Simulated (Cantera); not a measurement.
Predominance diagram of Ca at 927 °C against the partial pressures of O2 and Br2 (log10, bar). Source: NASA polynomial tables (part measured, part estimated), evaluated in Cantera. Candidates: Ca(l), CaBr2(l), CaO(s). Only these pure phases compete in this equilibrium. Not in the tables: oxide halides.

```
log p(Br2) \ log p(O2)
        columns: -34, -31.9, -29.8, -27.6, -25.5, -23.4, -21.2, -19.1, -17, -14.9, -12.8, -10.6, -8.5, -6.4, -4.2, -2.1, 0
      0  A A A A A A A A A A A A A A A A A
   -1.6  A A A A A A A A A A A A A A A A B
   -3.2  A A A A A A A A A A A A A A A B B
   -4.8  A A A A A A A A A A A A A B B B B
   -6.3  A A A A A A A A A A A A B B B B B
   -7.9  A A A A A A A A A A B B B B B B B
   -9.5  A A A A A A A A A B B B B B B B B
  -11.1  A A A A A A A B B B B B B B B B B
  -12.7  A A A A A A B B B B B B B B B B B
  -14.2  A A A A B B B B B B B B B B B B B
  -15.8  A A A B B B B B B B B B B B B B B
  -17.4  A B B B B B B B B B B B B B B B B
    -19  B B B B B B B B B B B B B B B B B
```

A: CaBr2(l); B: CaO(s).
